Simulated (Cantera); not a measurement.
A perfectly stirred reactor is fed with CH4 : O2 : N2 = 1 : 3.03 : 11.4 (molar parts), equivalence ratio 0.66, at 1500000 Pa; it is adiabatic with a 673 K inlet, and is followed from long to short residence time, starting on the burning branch (τ in s: 0.033, 0.02, 0.012, 0.0076, 0.0047, 0.0029, 0.0018, 0.0011, 0.00067, 0.00041, 0.00025, 0.00015, 9.5e-05).

Detailed kinetics in Cantera: GRI-Mech 3.0 (53 species, 325 reactions). The pressure lies above the range GRI-Mech 3.0 was tuned for (to about 10 atm).

x: mole fraction; the columns are a selection and need not sum to one.

| τ (s) | T (K) | x CH4 | x O2 | x CH2O | x NO2 | x H | x H2O2 | x CH3 |
|---|---|---|---|---|---|---|---|---|
| 0.033 | 2062 | 2.21e-6 | 0.0663 | 2.90e-7 | 1.39e-6 | 5.50e-6 | 3.00e-7 | 6.80e-7 |
| 0.020 | 2062 | 3.58e-6 | 0.0664 | 4.72e-7 | 9.33e-7 | 5.87e-6 | 3.05e-7 | 1.10e-6 |
| 0.012 | 2062 | 5.81e-6 | 0.0665 | 7.71e-7 | 6.29e-7 | 6.49e-6 | 3.14e-7 | 1.80e-6 |
| 0.0076 | 2061 | 8.87e-6 | 0.0665 | 1.18e-6 | 4.56e-7 | 7.37e-6 | 3.25e-7 | 2.75e-6 |
| 0.0047 | 2060 | 1.37e-5 | 0.0666 | 1.84e-6 | 3.40e-7 | 8.83e-6 | 3.44e-7 | 4.24e-6 |
| 0.0029 | 2058 | 2.07e-5 | 0.0667 | 2.82e-6 | 2.69e-7 | 1.12e-5 | 3.71e-7 | 6.44e-6 |
| 0.0018 | 2056 | 3.07e-5 | 0.0668 | 4.23e-6 | 2.27e-7 | 1.48e-5 | 4.09e-7 | 9.54e-6 |
| 0.0011 | 2052 | 4.54e-5 | 0.0669 | 6.35e-6 | 2.03e-7 | 2.07e-5 | 4.65e-7 | 1.41e-5 |
| 0.00067 | 2047 | 6.64e-5 | 0.0672 | 9.43e-6 | 1.90e-7 | 3.00e-5 | 5.41e-7 | 2.04e-5 |
| 0.00041 | 2040 | [?] | 0.0675 | [?] | 1.81e-7 | [?] | [?] | [?] |
| 0.00025 | 2031 | 0.000140 | 0.0681 | 2.04e-5 | 1.71e-7 | 6.60e-5 | 7.74e-7 | 4.13e-5 |
| 0.00015 | 2016 | [?] | 0.0689 | [?] | [?] | [?] | [?] | [?] |
| 9.5e-5 | 1998 | 0.000305 | 0.0700 | 4.45e-5 | 1.36e-7 | 0.000142 | 1.16e-6 | 8.28e-5 |

Complete the blanks.


- 0.00041, x CH4: 9.62e-5
- 0.00041, x CH2O: 1.39e-5
- 0.00041, x H: 4.42e-5
- 0.00041, x H2O2: 6.42e-7
- 0.00041, x CH3: 2.91e-5
- 0.00015, x CH4: 0.000209
- 0.00015, x CH2O: 3.05e-5
- 0.00015, x NO2: 1.56e-7
- 0.00015, x H: 9.94e-5
- 0.00015, x H2O2: 9.53e-7
- 0.00015, x CH3: 5.93e-5
